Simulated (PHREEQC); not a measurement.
Part of a PHREEQC output (ion-association model, phreeqc.dat) (species under 1e-09 mol/kgw left out):

```
Initial solution 1.

-----------------------------Solution composition------------------------------

	Elements           Molality       Moles

	F                 1.413e-01   1.413e-01
	K                 1.300e-03   1.300e-03

----------------------------Description of solution----------------------------

                                       pH  =   1.975      Charge balance
                                       pe  =   4.000
    Specific Conductance (µS/cm,  25°C)  = 4317
                        Density (g/cm³)  =   0.99827
                               Volume (L)  =   1.00461
                        Activity of water  =   0.997
                 Ionic strength (mol/kgw)  =   1.301e-02
                       Mass of water (kg)  =   1.000e+00
                 Total alkalinity (eq/kg)  =  -1.400e-01
                       Temperature (°C)  =  25.00
                  Electrical balance (eq)  =  -8.022e-17
 Percent error, 100*(Cat-|An|)/(Cat+|An|)  =  -0.00
                               Iterations  =   9
                                  Total H  = 1.111524e+02
                                  Total O  = 5.550622e+01

----------------------------Distribution of species----------------------------

                                               Log       Log       Log    mole V
   Species          Molality    Activity  Molality  Activity     Gamma  cm³/mol

   H+              1.171e-02   1.060e-02    -1.931    -1.975    -0.044      0.00
   H2O             5.551e+01   9.974e-01     1.744    -0.001     0.000     18.07
F             1.413e-01
   HF              1.241e-01   1.245e-01    -0.906    -0.905     0.001     12.50
   F-              8.816e-03   7.831e-03    -2.055    -2.106    -0.051     -1.24
   HF2-            4.198e-03   3.740e-03    -2.377    -2.427    -0.050     22.14
K             1.300e-03
   K+              1.300e-03   1.155e-03    -2.886    -2.937    -0.051      9.08

------------------------------Saturation indices-------------------------------

  Phase               SI** log IAP   log K(298 K,   1 atm)

  H2(g)           -12.00    -15.10   -3.10  H2
  H2O(g)           -1.50     -0.00    1.50  H2O
  O2(g)           -59.29    -62.18   -2.89  O2

**For a gas, SI = log10(fugacity). Fugacity = pressure * phi / 1 atm.
  For ideal gases, phi = 1.
```

### Question
What share of the F does its main species hold, and what mean charge does dissolved F carry?

### Answer
HF holds 88 % of the F; over all its species the charge per F is -0.09.

This is a speciation only: nothing precipitates in the calculation. Rows of some solids may be left out of the saturation table. The pe isn't typed and stays at its default of 4, so the indices of metals, sulfur and redox gases mean little. The printed conductance leaves out ions that have no diffusion coefficient in the database.
